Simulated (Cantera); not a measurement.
Standard-state values (1 bar) from the NASA 1993 polynomials, evaluated with Cantera. Values are per mole of reaction as written; species without (g) are pure solids or liquids, kept so even where they would boil at 1 bar. ZrN: taken at fixed stoichiometry.

Q: Between 300 and 2875 K, where is each reaction favourable under standard conditions?
- 4 ZrN + ZrO2(g) ⇌ 5 Zr + 2 N2O(g)

A: 
- 4 ZrN + ZrO2(g) ⇌ 5 Zr + 2 N2O(g): ΔG° is 1849 kJ at 300 K and 1293 kJ at 2875 K; it stays positive (K < 1). ΔH° is 2031 kJ and ΔS° 257 J/K at 2875 K.
